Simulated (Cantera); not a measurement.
A freely propagating, adiabatic, planar premixed flame of C₂H₆ : O₂ : N₂ = 1 : 4.49 : 22 (molar parts), equivalence ratio 0.78, unburnt at 598 K and 495 Torr; mixture-averaged transport, grid criteria slope 0.08 and curve 0.16, no radiation.

Cantera simulation using GRI-Mech 3.0 (53 species, 325 reactions); the numbers are that mechanism's predictions, not measurements. Burning velocities carry a grid error of a few per cent, more on coarse grids.

x: mole fraction of selected species; z is measured from the peak of heat release.

```csv
z (mm),T (K),u (m/s),x C₂H₆,x O₂,x CO,x CH₂CO,x HCN,x OH
-1.91,598,0.796,0.0364,0.163,8.17e-6,1.29e-8,<1e-8,<1e-8
-1.27,601,0.800,0.0363,0.163,7.90e-5,1.99e-7,<1e-8,<1e-8
-0.953,609,0.813,0.0361,0.162,0.000319,1.15e-6,<1e-8,<1e-8
-0.635,656,0.879,0.0352,0.158,0.00174,1.09e-5,1.35e-8,1.24e-8
-0.318,915,1.24,0.0263,0.135,0.0108,0.000139,1.18e-7,1.10e-5
-0.159,1218,1.67,0.0127,0.106,0.0232,0.000409,2.97e-7,0.000126
0,1529,2.13,…,…,…,…,…,…
0.159,1650,2.29,4.33e-6,0.0543,0.0332,9.28e-5,4.43e-7,0.00374
0.318,1691,2.34,<1e-8,0.0475,0.0252,4.61e-6,1.65e-7,0.00477
0.635,1746,2.40,<1e-8,0.0427,0.0160,<1e-8,1.71e-8,0.00535
1.27,1812,2.48,<1e-8,0.0397,0.0103,<1e-8,<1e-8,0.00534
2.54,1879,2.57,<1e-8,0.0377,0.00705,<1e-8,<1e-8,0.00472
5.08,1933,2.63,<1e-8,0.0361,…,<1e-8,<1e-8,…
```

Task: Complete the blanks.

Result: 
- 0, x C₂H₆: 0.00110
- 0, x O₂: 0.0730
- 0, x CO: 0.0362
- 0, x CH₂CO: 0.000516
- 0, x HCN: 5.85e-7
- 0, x OH: 0.00138
- 5.08, x CO: 0.00424
- 5.08, x OH: 0.00370
